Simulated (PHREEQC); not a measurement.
PHREEQC input (ion-association model, phreeqc.dat):

```
SOLUTION_MASTER_SPECIES
  Tma  Tma+  0  Tma  74.145  # tetramethylammonium, taken as a free cation
SOLUTION_SPECIES
  Tma+ = Tma+
    -log_k 0
    -gamma 4.0 0
SOLUTION 1
  temp 5
  units mol/kgw
  pH 7 charge
  Na 0.07733
  Al 0.00033
  Cl 4.8e-05
  Tma 4.8e-05
END
```

Output (species under 1e-10 mol/kgw left out):

```
Initial solution 1.

-----------------------------Solution composition------------------------------

	Elements           Molality       Moles

	Al                3.300e-04   3.300e-04
	Cl                4.800e-05   4.800e-05
	Na                7.733e-02   7.733e-02
	Tma               4.800e-05   4.800e-05

----------------------------Description of solution----------------------------

                                       pH  =  13.513      Charge balance
                                       pe  =   4.000
    Specific Conductance (µS/cm,   5°C)  = 9543
                        Density (g/cm³)  =   1.00369
                               Volume (L)  =   0.99943
                        Activity of water  =   0.997
                 Ionic strength (mol/kgw)  =   7.738e-02
                       Mass of water (kg)  =   1.000e+00
                 Total alkalinity (eq/kg)  =   7.832e-02
                       Temperature (°C)  =   5.00
                  Electrical balance (eq)  =  -8.960e-17
 Percent error, 100*(Cat-|An|)/(Cat+|An|)  =  -0.00
                               Iterations  =  14
                                  Total H  = 1.110908e+02
                                  Total O  = 5.558454e+01

----------------------------Distribution of species----------------------------

                                               Log       Log       Log    mole V
   Species          Molality    Activity  Molality  Activity     Gamma  cm³/mol

   OH-             7.700e-02   6.055e-02    -1.114    -1.218    -0.104     -5.24
   H2O             5.551e+01   9.974e-01     1.744    -0.001     0.000     18.02
Al            3.300e-04
   Al(OH)4-        3.300e-04   2.635e-04    -3.481    -3.579    -0.098     (0)
Cl            4.800e-05
   Cl-             4.800e-05   3.794e-05    -4.319    -4.421    -0.102     17.16
Na            7.733e-02
   Na+             7.733e-02   6.227e-02    -1.112    -1.206    -0.094     -2.57
Tma           4.800e-05
   Tma+            4.800e-05   3.805e-05    -4.319    -4.420    -0.101     (0)

------------------------------Saturation indices-------------------------------

  Phase               SI** log IAP   log K(278 K,   1 atm)

  Al(OH)3(a)       -4.38      7.82   12.20  Al(OH)3
  Gibbsite         -1.49      7.82    9.31  Al(OH)3
  H2(g)           -35.05    -38.08   -3.03  H2
  H2O(g)           -2.06     -0.00    2.06  H2O
  Halite           -7.18     -5.63    1.55  NaCl
  O2(g)           -20.42    -23.14   -2.71  O2

**For a gas, SI = log10(fugacity). Fugacity = pressure * phi / 1 atm.
  For ideal gases, phi = 1.
```

This is a speciation only: nothing precipitates in the calculation. (CH3)4N+ isn't in the database: it is added as a free cation with an ion size of 4 Å. Constants without temperature data keep their 25 °C values here. Rows of some solids may be left out of the saturation table. The pe isn't typed and stays at its default of 4, so the indices of metals, sulfur and redox gases mean little. Solids whose constants lack an enthalpy keep their 25 °C log K in the table.
